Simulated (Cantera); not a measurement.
What does this Cantera script print?

```python
import numpy as np
import cantera as ct

gas_names = """
    H F KCL CL
""".split()
cond_names = """
    KHF2(a) KHF2(b) KHF2(L)
""".split()


# ... load() reads the species with a 1 bar reference pressure and builds the phases ...
species = {s.name: s for s in load("nasa_gas.yaml", gas_names) + load("nasa_condensed.yaml", cond_names)}
# Each term lists the table entries of one substance; the one whose range holds T is used.
reactions = {
    'H(g) + 2 F(g) + KCl(g) = Cl(g) + KHF2':
        [(-1, ['H']), (-2, ['F']), (-1, ['KCL']), (1, ['CL']), (1, ['KHF2(a)', 'KHF2(b)', 'KHF2(L)'])],
}


def pick(names, T):
    return next(species[n] for n in names if species[n].thermo.min_temp <= T <= species[n].thermo.max_temp)


results = []
for label, terms in reactions.items():
    print(label)
    print("     T/K   dH/kJ  dS/(J/K)   dG/kJ   log10 K")
    for T in [300, 1375, 1525, 1675, 1825, 1975, 2125, 2275, 2425, 2575, 2725]:
        used = [(nu, pick(names, T)) for nu, names in terms]
        dH = sum(nu * s.thermo.h(T) for nu, s in used) / 1e6
        dS = sum(nu * s.thermo.s(T) for nu, s in used) / 1e3
        dG = dH - T * dS / 1e3
        logK = -dG * 1e6 / (ct.gas_constant * T * np.log(10))
        results.append((label, T, dH, dS, dG, logK, [s.name for _, s in used]))
        print(f"{T:8g} {dH:8.1f} {dS:8.1f} {dG:8.1f} {logK:8.2f}")
```

Output:

```
H(g) + 2 F(g) + KCl(g) = Cl(g) + KHF2
     T/K   dH/kJ  dS/(J/K)   dG/kJ   log10 K
     300   -972.1   -402.0   -851.5   148.25
    1375   -930.7   -336.5   -467.9    17.78
    1525   -926.9   -334.0   -417.7    14.31
    1675   -923.2   -331.6   -367.7    11.47
    1825   -919.5   -329.5   -318.2     9.11
    1975   -915.8   -327.6   -268.9     7.11
    2125   -912.2   -325.8   -219.9     5.40
    2275   -908.5   -324.1   -171.1     3.93
    2425   -904.9   -322.6   -122.6     2.64
    2575   -901.3   -321.2    -74.4     1.51
    2725   -897.8   -319.8    -26.3     0.50
```

Standard-state values (1 bar) from the NASA 1993 polynomials, evaluated with Cantera. Condensed species are held in their standard states even where they would react or evaporate.
